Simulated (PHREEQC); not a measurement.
Part of a PHREEQC output (ion-association model, phreeqc.dat) (species under 1e-09 mol/kgw left out):

```
Initial solution 1.

-----------------------------Solution composition------------------------------

	Elements           Molality       Moles

	C(4)              1.552e-05   1.552e-05  Equilibrium with CO2(g)
	K                 2.000e-03   2.000e-03
	P                 2.000e-03   2.000e-03
	S(6)              8.600e-03   8.600e-03

----------------------------Description of solution----------------------------

                                       pH  =   1.949      Charge balance
                                       pe  =   4.000
    Specific Conductance (µS/cm,  20°C)  = 4460
                        Density (g/cm³)  =   0.99901
                               Volume (L)  =   1.00211
                        Activity of water  =   1.000
                 Ionic strength (mol/kgw)  =   1.976e-02
                       Mass of water (kg)  =   1.000e+00
                 Total alkalinity (eq/kg)  =  -1.720e-02
                       Total CO2 (mol/kg)  =   1.552e-05
                       Temperature (°C)  =  20.00
                  Electrical balance (eq)  =  -1.480e-13
 Percent error, 100*(Cat-|An|)/(Cat+|An|)  =  -0.00
                               Iterations  =  20
                                  Total H  = 1.110336e+02
                                  Total O  = 5.554865e+01

----------------------------Distribution of species----------------------------

                                               Log       Log       Log    mole V
   Species          Molality    Activity  Molality  Activity     Gamma  cm³/mol

   H+              1.264e-02   1.126e-02    -1.898    -1.949    -0.050      0.00
   H2O             5.551e+01   9.996e-01     1.744    -0.000     0.000     18.05
C(4)          1.552e-05
   CO2             1.552e-05   1.559e-05    -4.809    -4.807     0.002     34.19
K             2.000e-03
   K+              1.962e-03   1.705e-03    -2.707    -2.768    -0.061      8.93
   KSO4-           3.778e-05   3.314e-05    -4.423    -4.480    -0.057     34.06
P             2.000e-03
   H3PO4           1.153e-03   1.159e-03    -2.938    -2.936     0.002     47.12
   H2PO4-          8.467e-04   7.427e-04    -3.072    -3.129    -0.057     33.44
   HPO4-2          6.778e-09   3.981e-09    -8.169    -8.400    -0.231      7.25
S(6)          8.600e-03
   SO4-2           5.155e-03   3.022e-03    -2.288    -2.520    -0.232     14.19
   HSO4-           3.408e-03   2.973e-03    -2.468    -2.527    -0.059     40.00
   KSO4-           3.778e-05   3.314e-05    -4.423    -4.480    -0.057     34.06

------------------------------Saturation indices-------------------------------

  Phase               SI** log IAP   log K(293 K,   1 atm)

  CO2(g)           -3.40     -4.81   -1.41  CO2	 Pressure   0.0 atm, phi 1.000
  H2(g)           -11.94    -15.03   -3.09  H2
  H2O(g)           -1.63     -0.00    1.63  H2O
  O2(g)           -61.12    -63.97   -2.85  O2

**For a gas, SI = log10(fugacity). Fugacity = pressure * phi / 1 atm.
  For ideal gases, phi = 1.
```

Problem. What share of the P does its main species hold, and what mean charge does dissolved P carry?

Solution. H3PO4 holds 58 % of the P; over all its species the charge per P is -0.42.

This is a speciation only: nothing precipitates in the calculation. Complexes and solids missing from the database can't appear. Rows of some solids may be left out of the saturation table. The pe isn't typed and stays at its default of 4, so the indices of metals, sulfur and redox gases mean little.
